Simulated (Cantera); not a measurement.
Cantera run, input and output.

```python
import numpy as np
import cantera as ct

gas = ct.Solution("gri30.yaml")
gas.TPX = 1700, 1800000, {'C2H4': 1, 'O2': 2, 'N2': 7.52}
reactor = ct.IdealGasReactor(gas, energy="on", clone=False)
net = ct.ReactorNet([reactor])
net.rtol, net.atol = 1e-08, 1e-16
show = ['C2H4', 'O2', 'N2O', 'C2H6', 'H2', 'CH2O']
times = np.geomspace(6e-06, 0.4, 13)

steps = ct.SolutionArray(gas, extra=["t"])
rows = []
print(f"{'t/s':>10s}{'T/K':>9s}{'P/Pa':>11s}" + "".join(f"{s:>11s}" for s in show))
for t in times:
    while net.time < t:
        t_next = net.step()
        steps.append(gas.state, t=t_next)
    rows.append([np.interp(t, steps.t, y) for y in (steps.T, steps.P, *steps(*show).X.T)])
    print(f"{t:10.3e}{rows[-1][0]:9.1f}{rows[-1][1]:11.4g}" + "".join(f"{x:11.3e}" for x in rows[-1][2:]))
rate = np.gradient(steps.T, steps.t)
print("integrator steps:", len(steps.t))
if steps.T.max() > steps.T[0] + 200:
    print(f"time of steepest temperature rise: {steps.t[rate.argmax()]:.4e} s")
gas.TPX = 1700, 1800000, {'C2H4': 1, 'O2': 2, 'N2': 7.52}
gas.equilibrate("UV")
print(f"equilibrium (UV): T = {gas.T:.1f} K  " + "  ".join(f"{s} {gas[s].X[0]:.3e}" for s in show))
```

Output:

```
       t/s      T/K       P/Pa       C2H4         O2        N2O       C2H6         H2       CH2O
 6.000e-06   3442.6  4.102e+06  1.749e-16  2.898e-03  2.405e-06  4.399e-21  4.909e-02  1.121e-07
 1.514e-05   3435.5  4.094e+06  1.852e-16  2.722e-03  2.570e-06  4.752e-21  4.968e-02  1.134e-07
 3.821e-05   3435.2  4.094e+06  1.857e-16  2.713e-03  2.579e-06  4.770e-21  4.970e-02  1.135e-07
 9.641e-05   3435.2  4.094e+06  1.857e-16  2.713e-03  2.579e-06  4.770e-21  4.970e-02  1.135e-07
 2.433e-04   3435.2  4.094e+06  1.857e-16  2.713e-03  2.579e-06  4.770e-21  4.970e-02  1.135e-07
 6.139e-04   3435.2  4.094e+06  1.857e-16  2.713e-03  2.579e-06  4.770e-21  4.970e-02  1.135e-07
 1.549e-03   3435.2  4.094e+06  1.857e-16  2.713e-03  2.579e-06  4.770e-21  4.970e-02  1.135e-07
 3.909e-03   3435.2  4.094e+06  1.857e-16  2.713e-03  2.579e-06  4.770e-21  4.970e-02  1.135e-07
 9.865e-03   3435.2  4.094e+06  1.857e-16  2.713e-03  2.579e-06  4.770e-21  4.970e-02  1.135e-07
 2.489e-02   3435.2  4.094e+06  1.857e-16  2.713e-03  2.579e-06  4.770e-21  4.970e-02  1.135e-07
 6.282e-02   3435.2  4.094e+06  1.857e-16  2.713e-03  2.579e-06  4.770e-21  4.970e-02  1.135e-07
 1.585e-01   3435.2  4.094e+06  1.857e-16  2.713e-03  2.579e-06  4.770e-21  4.970e-02  1.135e-07
 4.000e-01   3435.2  4.094e+06  1.857e-16  2.713e-03  2.579e-06  4.770e-21  4.970e-02  1.135e-07
integrator steps: 1506
time of steepest temperature rise: 1.1760e-06 s
equilibrium (UV): T = 3435.2 K  C2H4 1.957e-16  O2 2.713e-03  N2O 2.579e-06  C2H6 6.452e-21  H2 4.970e-02  CH2O 1.135e-07
```

Cantera simulation using GRI-Mech 3.0 (53 species, 325 reactions); the numbers are that mechanism's predictions, not measurements. GRI-Mech 3.0 was tuned for natural gas; its chemistry of ethylene as a main component is partial and can be far from experiment. The pressure lies above the range GRI-Mech 3.0 was tuned for (to about 10 atm). Above 3000 K some thermodynamic fits are extrapolated.
